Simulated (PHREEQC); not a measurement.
Predominance of Cd at 25 °C: total Cd 4e-05 mol/kgw, in an inert sodium salt; pH is set by adding NaOH or an inert acid, and the ionic strength runs from 0.010 to 0.41 mol/kgw over the map. No CO2 enters from the air. The second axis is log10 of total C(4) in mol/kgw; Cd is present as Cd, under 0.21 atm of O2. The run lets Cd(OH)2, Otavite precipitate or redissolve, and no other solid.  Each point names the form that holds most of the Cd.

Model: ion-association model, wateq4f.dat, run in PHREEQC.

Q: Which form predominates at each of these points? (1) pH 10.33, log total C(4) -1.33; (2) pH 11.17, log total C(4) -4.67; (3) pH 5.33, log total C(4) -4.67.

A: (1) Otavite (solid); (2) Cd(OH)2 (solid); (3) Cd+2.

Phases and species missing from the database can't appear, and slow reactions may keep a real system off this map.
